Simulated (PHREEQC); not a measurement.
PHREEQC input (ion-association model, phreeqc.dat):

```
SOLUTION 1
  temp 80
  units mol/kgw
  pH 7 charge
  Cl 0.026
  Cu(2) 0.013
  S(6) 0.0093
  B 0.077
END
```

Output:

```
Initial solution 1.

-----------------------------Solution composition------------------------------

	Elements           Molality       Moles

	B                 7.700e-02   7.700e-02
	Cl                2.600e-02   2.600e-02
	Cu(2)             1.300e-02   1.300e-02
	S(6)              9.300e-03   9.300e-03

----------------------------Description of solution----------------------------

                                       pH  =   1.962      Charge balance
                                       pe  =   4.000
    Specific Conductance (µS/cm,  80°C)  = 16886
                        Density (g/cm³)  =   0.97553
                               Volume (L)  =   1.03269
                        Activity of water  =   0.998
                 Ionic strength (mol/kgw)  =   4.544e-02
                       Mass of water (kg)  =   1.000e+00
                 Total alkalinity (eq/kg)  =  -1.860e-02
                       Temperature (°C)  =  80.00
                  Electrical balance (eq)  =  -1.143e-15
 Percent error, 100*(Cat-|An|)/(Cat+|An|)  =  -0.00
                               Iterations  =  10
                                  Total H  = 1.112620e+02
                                  Total O  = 5.577442e+01

----------------------------Distribution of species----------------------------

                                               Log       Log       Log    mole V
   Species          Molality    Activity  Molality  Activity     Gamma  cm³/mol

   H+              1.294e-02   1.092e-02    -1.888    -1.962    -0.074      0.00
   OH-             2.947e-11   2.356e-11   -10.531   -10.628    -0.097     -4.32
   H2O             5.551e+01   9.977e-01     1.744    -0.001     0.000     18.54
B             7.700e-02
   H3BO3           7.700e-02   7.781e-02    -1.114    -1.109     0.005     41.75
   H2BO3-          1.185e-08   9.573e-09    -7.926    -8.019    -0.093     (0)
Cl            2.600e-02
   Cl-             2.337e-02   1.875e-02    -1.631    -1.727    -0.096     17.64
   CuCl+           2.558e-03   2.057e-03    -2.592    -2.687    -0.095     -6.99
   CuCl2           3.387e-05   3.423e-05    -4.470    -4.466     0.005     66.66
   CuCl3-          6.445e-09   5.184e-09    -8.191    -8.285    -0.095     (0)
   CuCl4-2         3.255e-12   1.428e-12   -11.487   -11.845    -0.358     (0)
Cu(2)         1.300e-02
   Cu+2            9.179e-03   4.196e-03    -2.037    -2.377    -0.340    -27.56
   CuCl+           2.558e-03   2.057e-03    -2.592    -2.687    -0.095     -6.99
   CuSO4           1.229e-03   1.242e-03    -2.910    -2.906     0.005     16.92
   CuCl2           3.387e-05   3.423e-05    -4.470    -4.466     0.005     66.66
   CuCl3-          6.445e-09   5.184e-09    -8.191    -8.285    -0.095     (0)
   CuOH+           4.768e-09   3.836e-09    -8.322    -8.416    -0.095     (0)
   Cu2(OH)2+2      1.518e-09   6.470e-10    -8.819    -9.189    -0.370     (0)
   CuCl4-2         3.255e-12   1.428e-12   -11.487   -11.845    -0.358     (0)
   Cu(OH)2         7.249e-13   7.325e-13   -12.140   -12.135     0.005     (0)
   Cu(OH)3-        4.993e-24   4.034e-24   -23.302   -23.394    -0.093     (0)
   Cu(OH)4-2       1.726e-34   7.358e-35   -33.763   -34.133    -0.370     (0)
H(0)          1.051e-15
   H2              5.257e-16   5.312e-16   -15.279   -15.275     0.005     28.57
O(0)          0.000e+00
   O2              0.000e+00   0.000e+00   -46.852   -46.847     0.005     33.17
S(6)          9.300e-03
   HSO4-           5.662e-03   4.575e-03    -2.247    -2.340    -0.093     41.55
   SO4-2           2.409e-03   1.052e-03    -2.618    -2.978    -0.360     16.12
   CuSO4           1.229e-03   1.242e-03    -2.910    -2.906     0.005     16.92

------------------------------Saturation indices-------------------------------

  Phase               SI** log IAP   log K(353 K,   1 atm)

  H2(g)           -12.15    -15.27   -3.13  H2
  H2O(g)           -0.33     -0.00    0.33  H2O
  O2(g)           -43.74    -46.85   -3.11  O2

**For a gas, SI = log10(fugacity). Fugacity = pressure * phi / 1 atm.
  For ideal gases, phi = 1.
```

This is a speciation only: nothing precipitates in the calculation. Away from 25 °C the constants follow the database's enthalpies or fits; those with neither stay at their 25 °C values. Rows of some solids may be left out of the saturation table. The pe isn't typed and stays at its default of 4, so the indices of metals, sulfur and redox gases mean little. The printed conductance leaves out ions that have no diffusion coefficient in the database. Solids whose constants lack an enthalpy keep their 25 °C log K in the table.
